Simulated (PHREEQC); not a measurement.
Part of a PHREEQC output (ion-association model, phreeqc.dat) (species under 1e-09 mol/kgw left out):

```
Initial solution 1.

-----------------------------Solution composition------------------------------

	Elements           Molality       Moles

	Al                2.700e-01   2.700e-01
	Cl                8.111e-01   8.111e-01
	K                 1.100e-03   1.100e-03
	S(6)              1.700e-01   1.700e-01

----------------------------Description of solution----------------------------

                                       pH  =   0.746      Charge balance
                                       pe  =   4.000
    Specific Conductance (µS/cm,  90°C)  = 251854
                        Density (g/cm³)  =   1.00597
                               Volume (L)  =   1.04651
                        Activity of water  =   0.976
                 Ionic strength (mol/kgw)  =   1.500e+00
                       Mass of water (kg)  =   1.000e+00
                 Total alkalinity (eq/kg)  =  -3.400e-01
                       Temperature (°C)  =  90.00
                  Electrical balance (eq)  =  -6.553e-14
 Percent error, 100*(Cat-|An|)/(Cat+|An|)  =  -0.00
                               Iterations  =  13
                                  Total H  = 1.113527e+02
                                  Total O  = 5.618636e+01

----------------------------Distribution of species----------------------------

                                               Log       Log       Log    mole V
   Species          Molality    Activity  Molality  Activity     Gamma  cm³/mol

   H+              2.540e-01   1.794e-01    -0.595    -0.746    -0.151      0.00
   H2O             5.551e+01   9.757e-01     1.744    -0.011     0.000     18.66
Al            2.700e-01
   Al+3            1.926e-01   8.449e-03    -0.715    -2.073    -1.358    -43.30
   AlSO4+          7.198e-02   4.054e-02    -1.143    -1.392    -0.249     (0)
   AlHSO4+2        3.041e-03   1.769e-03    -2.517    -2.752    -0.235     (0)
   Al(SO4)2-       2.215e-03   1.248e-03    -2.655    -2.904    -0.249     (0)
   AlOH+2          1.454e-04   1.907e-05    -3.838    -4.720    -0.882    -28.57
   Al(OH)2+        6.676e-08   4.018e-08    -7.175    -7.396    -0.221     (0)
Cl            8.111e-01
   Cl-             8.111e-01   4.460e-01    -0.091    -0.351    -0.260     18.70
K             1.100e-03
   K+              1.087e-03   5.850e-04    -2.964    -3.233    -0.269     11.16
   KSO4-           1.317e-05   7.924e-06    -4.881    -5.101    -0.221     35.70
S(6)          1.700e-01
   HSO4-           8.312e-02   7.259e-02    -1.080    -1.139    -0.059     42.91
   AlSO4+          7.198e-02   4.054e-02    -1.143    -1.392    -0.249     (0)
   SO4-2           7.420e-03   7.597e-04    -2.130    -3.119    -0.990     22.59
   AlHSO4+2        3.041e-03   1.769e-03    -2.517    -2.752    -0.235     (0)
   Al(SO4)2-       2.215e-03   1.248e-03    -2.655    -2.904    -0.249     (0)
   KSO4-           1.317e-05   7.924e-06    -4.881    -5.101    -0.221     35.70

------------------------------Saturation indices-------------------------------

  Phase               SI** log IAP   log K(363 K,   1 atm)

  Al(OH)3(a)       -7.19      0.13    7.32  Al(OH)3
  Alunite          -3.29    -11.28   -7.99  KAl3(SO4)2(OH)6
  Gibbsite         -4.99      0.13    5.12  Al(OH)3
  H2(g)            -9.76    -12.87   -3.12  H2
  H2O(g)           -0.17     -0.01    0.16  H2O
  O2(g)           -46.32    -49.43   -3.11  O2
  Sylvite          -4.75     -3.58    1.17  KCl

**For a gas, SI = log10(fugacity). Fugacity = pressure * phi / 1 atm.
  For ideal gases, phi = 1.
```

Q: What share of the S does its main species hold, and what mean charge does dissolved S carry?

A: HSO4- holds 49 % of the S; over all its species the charge per S is -0.13.

No solid was allowed to form. Caution: at this ionic strength the ion-association model is outside its range; a Pitzer model would be the better tool where its parameters exist. Species that the database lacks are ignored. Away from 25 °C the constants follow the database's enthalpies or fits; those with neither stay at their 25 °C values. Rows of some solids may be left out of the saturation table. The pe isn't typed and stays at its default of 4, so the indices of metals, sulfur and redox gases mean little. The printed conductance leaves out ions that have no diffusion coefficient in the database. Solids whose constants lack an enthalpy keep their 25 °C log K in the table.
